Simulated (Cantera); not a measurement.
## Dilute partial oxidation

A perfectly stirred reactor is fed with C2H4 : O2 : N2 = 0.037 : 0.021 : 1 (molar parts), equivalence ratio 5.3, at 1.00 bar; it is held at 1200 K, and followed from long to short residence time.

Model: GRI-Mech 3.0 (53 species, 325 reactions), integrated in Cantera. GRI-Mech 3.0 was tuned for natural gas; its chemistry of ethylene as a main component is partial and can be far from experiment. GRI-Mech 3.0 stops at C3 and has no aromatics, soot or wall deposition, so with more carbon than oxygen in the feed, carbon stays in small species such as C2H2 where larger ones or solid carbon would form. The temperature is held fixed by assumption; the heat of reaction is taken as removed at once.

| τ (s) | x C2H4 | x O2 | x H2O2 | x CH3 | x H2 | x O |
|---|---|---|---|---|---|---|
| 3.5 | 0.00515 | 0.000277 | 3.95e-9 | 5.80e-6 | 0.0271 | 1.60e-9 |
| 1.3 | 0.00611 | 0.000435 | 8.73e-9 | 9.14e-6 | 0.0259 | 4.11e-9 |
| 0.48 | 0.00755 | 0.000678 | 1.94e-8 | 1.44e-5 | 0.0243 | 1.05e-8 |
| 0.18 | 0.00952 | 0.00104 | 4.44e-8 | 2.22e-5 | 0.0222 | 2.60e-8 |
| 0.066 | 0.0120 | 0.00162 | 1.14e-7 | 3.43e-5 | 0.0196 | 6.45e-8 |
| 0.024 | 0.0149 | 0.00254 | 3.42e-7 | 5.22e-5 | 0.0167 | 1.55e-7 |
| 0.0090 | 0.0177 | 0.00386 | 1.07e-6 | 7.61e-5 | 0.0138 | 3.43e-7 |
| 0.0033 | 0.0205 | 0.00569 | 3.21e-6 | 0.000107 | 0.0108 | 7.34e-7 |
| 0.0012 | 0.0232 | 0.00801 | 8.10e-6 | 0.000144 | 0.00797 | 1.50e-6 |
| 0.00046 | 0.0259 | 0.0107 | 1.51e-5 | 0.000178 | 0.00552 | 2.78e-6 |
x: mole fraction; the columns are a selection and need not sum to one.
